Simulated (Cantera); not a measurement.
A closed system holds: 1 mol Si, 0.15 mol Br2, 0.024 mol H2O.

These are equilibrium values from Cantera (NASA tables, ideal gas, pure condensed phases), not measurements of a reactor. Candidate condensed phases: Br2, H2O, Si, SiO2; 28 gas species. Each liquid is taken as pure. Mutual solubility and eutectic melting of coexisting phases are not modelled. The tables' values for SiBr3 are old estimates. The tables hold silica as quartz up to 1696 K and as liquid above; real silica turns to tridymite and cristobalite and melts near 1996 K. Gases not in the tables: Si(OH)4. Rates play no part.

Question: What condenses at these points (T in K, P in Pa): (1500, 220000); (1400, 4600); (800, 220000); (1300, 460000); (1700, 4600)?

Answer: 
```tsv
T (K)	P in Pa	condensed phases	Si condensed (%)
1500	220000	Si + SiO2	90.9
1400	4600	Si + SiO2	88.9
800	220000	Si + SiO2	92.4
1300	460000	Si + SiO2	92.2
1700	4600	Si	84.1
```
